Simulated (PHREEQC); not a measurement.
Part of a PHREEQC output (ion-association model, phreeqc.dat) (species under 1e-09 mol/kgw left out):

```
Initial solution 1.

-----------------------------Solution composition------------------------------

	Elements           Molality       Moles

	Cl                1.800e-02   1.800e-02
	Cu(2)             1.100e-03   1.100e-03
	K                 1.800e-02   1.800e-02
	N(5)              3.300e-03   3.300e-03

----------------------------Description of solution----------------------------

                                       pH  =   3.011      Charge balance
                                       pe  =   4.000
    Specific Conductance (µS/cm,  20°C)  = 2754
                        Density (g/cm³)  =   0.99927
                               Volume (L)  =   1.00235
                        Activity of water  =   0.999
                 Ionic strength (mol/kgw)  =   2.235e-02
                       Mass of water (kg)  =   1.000e+00
                 Total alkalinity (eq/kg)  =  -1.100e-03
                       Temperature (°C)  =  20.00
                  Electrical balance (eq)  =   1.919e-18
 Percent error, 100*(Cat-|An|)/(Cat+|An|)  =   0.00
                               Iterations  =   9
                                  Total H  = 1.110135e+02
                                  Total O  = 5.551612e+01

----------------------------Distribution of species----------------------------

                                               Log       Log       Log    mole V
   Species          Molality    Activity  Molality  Activity     Gamma  cm³/mol

   H+              1.100e-03   9.748e-04    -2.959    -3.011    -0.052      0.00
   H2O             5.551e+01   9.993e-01     1.744    -0.000     0.000     18.05
Cl            1.800e-02
   Cl-             1.798e-02   1.552e-02    -1.745    -1.809    -0.064     18.01
   CuCl+           2.366e-05   2.046e-05    -4.626    -4.689    -0.063      2.13
   CuCl2           1.606e-07   1.614e-07    -6.794    -6.792     0.002     24.79
Cu(2)         1.100e-03
   Cu+2            1.076e-03   6.283e-04    -2.968    -3.202    -0.234    -26.25
   CuCl+           2.366e-05   2.046e-05    -4.626    -4.689    -0.063      2.13
   CuCl2           1.606e-07   1.614e-07    -6.794    -6.792     0.002     24.79
   CuOH+           7.450e-09   6.440e-09    -8.128    -8.191    -0.063     (0)
K             1.800e-02
   K+              1.800e-02   1.553e-02    -1.745    -1.809    -0.064      8.93
N(5)          3.300e-03
   NO3-            3.300e-03   2.835e-03    -2.481    -2.547    -0.066     29.09

------------------------------Saturation indices-------------------------------

  Phase               SI** log IAP   log K(293 K,   1 atm)

  H2(g)           -14.06    -17.15   -3.09  H2
  H2O(g)           -1.63     -0.00    1.63  H2O
  O2(g)           -56.87    -59.72   -2.85  O2
  Sylvite          -4.49     -3.62    0.87  KCl

**For a gas, SI = log10(fugacity). Fugacity = pressure * phi / 1 atm.
  For ideal gases, phi = 1.
```

Problem. What share of the Cu does its main species hold, and what mean charge does dissolved Cu carry?

Solution. Cu+2 holds 98 % of the Cu; over all its species the charge per Cu is 1.98.

This is a speciation only: nothing precipitates in the calculation. Rows of some solids may be left out of the saturation table. The pe isn't typed and stays at its default of 4, so the indices of metals, sulfur and redox gases mean little.
